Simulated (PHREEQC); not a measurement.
Consider water at 20 °C with 0.24 mol/kgw Na2SO4 and 0.87 mol/kgw CaCl2. Closed to the air; pH follows from the charge balance.

All values are PHREEQC results (ion-association model, wateq4f.dat), not measurements.

Q: Give the saturation index SI = log(IAP/K) of Halite (NaCl), Mirabilite (Na2SO4:10H2O), Gypsum (CaSO4:2H2O), before anything precipitates. Which could form?

A: Halite -1.98; Mirabilite -1.90; Gypsum +1.72. Supersaturated: Gypsum.

The ionic strength is past about 0.7 mol/kgw, beyond the range of this activity model, so the values are rough.
